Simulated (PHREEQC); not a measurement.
PHREEQC input (ion-association model, phreeqc.dat):

```
SOLUTION 1
  temp 25
  units mol/kgw
  pH 7 charge
  C(4) 0.17
  Na 0.17064
  S(6) 0.00032
END
```

Output (species under 1e-08 mol/kgw left out):

```
Initial solution 1.

-----------------------------Solution composition------------------------------

	Elements           Molality       Moles

	C(4)              1.700e-01   1.700e-01
	Na                1.706e-01   1.706e-01
	S(6)              3.200e-04   3.200e-04

----------------------------Description of solution----------------------------

                                       pH  =   7.943      Charge balance
                                       pe  =   4.000
    Specific Conductance (µS/cm,  25°C)  = 12215
                        Density (g/cm³)  =   1.00733
                               Volume (L)  =   1.00689
                        Activity of water  =   0.994
                 Ionic strength (mol/kgw)  =   1.630e-01
                       Mass of water (kg)  =   1.000e+00
                 Total alkalinity (eq/kg)  =   1.700e-01
                       Total CO2 (mol/kg)  =   1.700e-01
                       Temperature (°C)  =  25.00
                  Electrical balance (eq)  =   3.403e-16
 Percent error, 100*(Cat-|An|)/(Cat+|An|)  =   0.00
                               Iterations  =   6
                                  Total H  = 1.111765e+02
                                  Total O  = 5.601455e+01

----------------------------Distribution of species----------------------------

                                               Log       Log       Log    mole V
   Species          Molality    Activity  Molality  Activity     Gamma  cm³/mol

   OH-             1.221e-06   8.829e-07    -5.913    -6.054    -0.141     -3.58
   H+              1.415e-08   1.140e-08    -7.849    -7.943    -0.094      0.00
   H2O             5.551e+01   9.944e-01     1.744    -0.002     0.000     18.07
C(4)          1.700e-01
   HCO3-           1.563e-01   1.185e-01    -0.806    -0.926    -0.120     25.41
   NaHCO3          7.850e-03   8.150e-03    -2.105    -2.089     0.016      1.80
   CO2             2.943e-03   3.055e-03    -2.531    -2.515     0.016     34.43
   CO3-2           1.473e-03   4.877e-04    -2.832    -3.312    -0.480     -3.79
   NaCO3-          1.469e-03   1.110e-03    -2.833    -2.955    -0.122      0.08
   (CO2)2          1.650e-07   1.714e-07    -6.782    -6.766     0.016     68.87
Na            1.706e-01
   Na+             1.613e-01   1.223e-01    -0.792    -0.913    -0.120     -0.98
   NaHCO3          7.850e-03   8.150e-03    -2.105    -2.089     0.016      1.80
   NaCO3-          1.469e-03   1.110e-03    -2.833    -2.955    -0.122      0.08
   NaSO4-          6.490e-05   4.923e-05    -4.188    -4.308    -0.120     17.14
S(6)          3.200e-04
   SO4-2           2.551e-04   8.035e-05    -3.593    -4.095    -0.502     15.92
   NaSO4-          6.490e-05   4.923e-05    -4.188    -4.308    -0.120     17.14

------------------------------Saturation indices-------------------------------

  Phase               SI** log IAP   log K(298 K,   1 atm)

  CO2(g)           -1.05     -2.51   -1.47  CO2
  H2(g)           -23.94    -27.04   -3.10  H2
  H2O(g)           -1.51     -0.00    1.50  H2O
  O2(g)           -35.42    -38.31   -2.89  O2

**For a gas, SI = log10(fugacity). Fugacity = pressure * phi / 1 atm.
  For ideal gases, phi = 1.
```

No solid was allowed to form. Rows of some solids may be left out of the saturation table. The pe isn't typed and stays at its default of 4, so the indices of metals, sulfur and redox gases mean little.
